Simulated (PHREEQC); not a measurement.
Part of a PHREEQC output (ion-association model, phreeqc.dat) (species under 1e-09 mol/kgw left out):

```
Initial solution 1.

-----------------------------Solution composition------------------------------

	Elements           Molality       Moles

	Cl                2.828e-01   2.828e-01
	Cu(2)             4.100e-02   4.100e-02
	S(6)              4.100e-02   4.100e-02
	Zn                6.400e-03   6.400e-03

----------------------------Description of solution----------------------------

                                       pH  =   0.733      Charge balance
                                       pe  =   4.000
    Specific Conductance (µS/cm,  20°C)  = 72320
                        Density (g/cm³)  =   1.00983
                               Volume (L)  =   1.00736
                        Activity of water  =   0.990
                 Ionic strength (mol/kgw)  =   3.647e-01
                       Mass of water (kg)  =   1.000e+00
                 Total alkalinity (eq/kg)  =  -2.700e-01
                       Temperature (°C)  =  20.00
                  Electrical balance (eq)  =   2.762e-11
 Percent error, 100*(Cat-|An|)/(Cat+|An|)  =   0.00
                               Iterations  =  10
                                  Total H  = 1.112824e+02
                                  Total O  = 5.567022e+01

----------------------------Distribution of species----------------------------

                                               Log       Log       Log    mole V
   Species          Molality    Activity  Molality  Activity     Gamma  cm³/mol

   H+              2.380e-01   1.848e-01    -0.623    -0.733    -0.110      0.00
   H2O             5.551e+01   9.898e-01     1.744    -0.004     0.000     18.05
Cl            2.828e-01
   Cl-             2.759e-01   1.859e-01    -0.559    -0.731    -0.172     18.41
   CuCl+           5.269e-03   3.559e-03    -2.278    -2.449    -0.170      2.76
   ZnCl+           7.402e-04   4.999e-04    -3.131    -3.301    -0.170    -20.11
   CuCl2           3.091e-04   3.362e-04    -3.510    -3.473     0.036     24.79
   ZnCl2           8.765e-05   9.532e-05    -4.057    -4.021     0.036    112.53
   ZnCl3-          2.855e-05   1.928e-05    -4.544    -4.715    -0.170     14.15
   ZnCl4-2         7.094e-06   1.725e-06    -5.149    -5.763    -0.614    147.59
   CuCl3-          3.000e-07   2.026e-07    -6.523    -6.693    -0.170     (0)
Cu(2)         4.100e-02
   Cu+2            3.302e-02   9.125e-03    -1.481    -2.040    -0.559    -25.56
   CuCl+           5.269e-03   3.559e-03    -2.278    -2.449    -0.170      2.76
   CuSO4           2.402e-03   2.613e-03    -2.619    -2.583     0.036     12.42
   CuCl2           3.091e-04   3.362e-04    -3.510    -3.473     0.036     24.79
   CuCl3-          3.000e-07   2.026e-07    -6.523    -6.693    -0.170     (0)
S(6)          4.100e-02
   HSO4-           3.201e-02   2.345e-02    -1.495    -1.630    -0.135     40.40
   SO4-2           6.177e-03   1.452e-03    -2.209    -2.838    -0.629     15.86
   CuSO4           2.402e-03   2.613e-03    -2.619    -2.583     0.036     12.42
   ZnSO4           3.765e-04   4.094e-04    -3.424    -3.388     0.036     22.58
   Zn(SO4)2-2      1.744e-05   5.026e-06    -4.758    -5.299    -0.540    -12.46
Zn            6.400e-03
   Zn+2            5.143e-03   1.251e-03    -2.289    -2.903    -0.614    -24.02
   ZnCl+           7.402e-04   4.999e-04    -3.131    -3.301    -0.170    -20.11
   ZnSO4           3.765e-04   4.094e-04    -3.424    -3.388     0.036     22.58
   ZnCl2           8.765e-05   9.532e-05    -4.057    -4.021     0.036    112.53
   ZnCl3-          2.855e-05   1.928e-05    -4.544    -4.715    -0.170     14.15
   Zn(SO4)2-2      1.744e-05   5.026e-06    -4.758    -5.299    -0.540    -12.46
   ZnCl4-2         7.094e-06   1.725e-06    -5.149    -5.763    -0.614    147.59

------------------------------Saturation indices-------------------------------

  Phase               SI** log IAP   log K(293 K,   1 atm)

  H2(g)            -9.51    -12.59   -3.09  H2
  H2O(g)           -1.64     -0.00    1.63  H2O
  O2(g)           -65.99    -68.84   -2.85  O2
  Zn(OH)2(e)      -12.95     -1.45   11.50  Zn(OH)2

**For a gas, SI = log10(fugacity). Fugacity = pressure * phi / 1 atm.
  For ideal gases, phi = 1.
```

Question: What share of the Cu does its main species hold, and what mean charge does dissolved Cu carry?

Answer: Cu+2 holds 81 % of the Cu; over all its species the charge per Cu is 1.74.

Precipitation was switched off in this run. Rows of some solids may be left out of the saturation table. The pe isn't typed and stays at its default of 4, so the indices of metals, sulfur and redox gases mean little.
